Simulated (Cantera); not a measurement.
## Silicon carbide growth: Si(CH3)4 + C2H2 + H2

Feed: 1 mol Si(CH3)4, 1.1 mol C2H2, a varied amount of H2, held at 3800 Pa.

Method: chemical equilibrium by Gibbs-energy minimisation in Cantera with the NASA 1993 tables (ideal gas, pure condensed phases). Candidate condensed phases: C, C6H6, C7H8, C8H18, Si, SiC; 87 gas species. Kinetics and transport are ignored.

Stable condensed phases:

```
T in K \ n(H2) in mol
         2.5 4.4 7.6  13  23  39  68 120
   2473    A   A   A   A   B   B   B   B
   2373    A   A   A   A   A   A   A   B
   2273    A   A   A   A   A   A   A   A
   2173    A   A   A   A   A   A   A   A
   2073    A   A   A   A   A   A   A   A
   1973    A   A   A   A   A   A   A   A
   1873    A   A   A   A   A   A   A   A
   1773    A   A   A   A   A   A   A   A
   1673    A   A   A   A   A   A   A   A
```

A: C + SiC; B: C.
